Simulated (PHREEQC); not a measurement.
Part of a PHREEQC output (ion-association model, phreeqc.dat) (species under 1e-09 mol/kgw left out):

```
Initial solution 1.

-----------------------------Solution composition------------------------------

	Elements           Molality       Moles

	K                 1.200e-04   1.200e-04
	P                 1.200e-04   1.200e-04
	S(6)              6.200e-03   6.200e-03

----------------------------Description of solution----------------------------

                                       pH  =   2.065      Charge balance
                                       pe  =   4.000
    Specific Conductance (µS/cm,  39°C)  = 4922
                        Density (g/cm³)  =   0.99304
                               Volume (L)  =   1.00764
                        Activity of water  =   1.000
                 Ionic strength (mol/kgw)  =   1.307e-02
                       Mass of water (kg)  =   1.000e+00
                 Total alkalinity (eq/kg)  =  -1.240e-02
                       Temperature (°C)  =  39.00
                  Electrical balance (eq)  =   1.735e-18
 Percent error, 100*(Cat-|An|)/(Cat+|An|)  =   0.00
                               Iterations  =  11
                                  Total H  = 1.110251e+02
                                  Total O  = 5.553150e+01

----------------------------Distribution of species----------------------------

                                               Log       Log       Log    mole V
   Species          Molality    Activity  Molality  Activity     Gamma  cm³/mol

   H+              9.544e-03   8.612e-03    -2.020    -2.065    -0.045      0.00
   H2O             5.551e+01   9.997e-01     1.744    -0.000     0.000     18.15
K             1.200e-04
   K+              1.178e-04   1.043e-04    -3.929    -3.982    -0.053      9.46
   KSO4-           2.224e-06   1.984e-06    -5.653    -5.702    -0.050     34.40
P             1.200e-04
   H3PO4           6.833e-05   6.854e-05    -4.165    -4.164     0.001     48.04
   H2PO4-          5.167e-05   4.609e-05    -4.287    -4.336    -0.050     32.96
S(6)          6.200e-03
   SO4-2           3.410e-03   2.143e-03    -2.467    -2.669    -0.202     16.08
   HSO4-           2.788e-03   2.475e-03    -2.555    -2.606    -0.052     41.06
   KSO4-           2.224e-06   1.984e-06    -5.653    -5.702    -0.050     34.40

------------------------------Saturation indices-------------------------------

  Phase               SI** log IAP   log K(312 K,   1 atm)

  H2(g)           -12.21    -15.34   -3.13  H2
  H2O(g)           -1.16     -0.00    1.16  H2O
  O2(g)           -54.41    -57.39   -2.98  O2

**For a gas, SI = log10(fugacity). Fugacity = pressure * phi / 1 atm.
  For ideal gases, phi = 1.
```

Question: What share of the P does its main species hold, and what mean charge does dissolved P carry?

Answer: H3PO4 holds 57 % of the P; over all its species the charge per P is -0.43.

No solid was allowed to form. Species that the database lacks are ignored. At this temperature some constants are extrapolated from 25 °C, and those without enthalpy data are left unchanged. Rows of some solids may be left out of the saturation table. The pe isn't typed and stays at its default of 4, so the indices of metals, sulfur and redox gases mean little. Solids whose constants lack an enthalpy keep their 25 °C log K in the table.
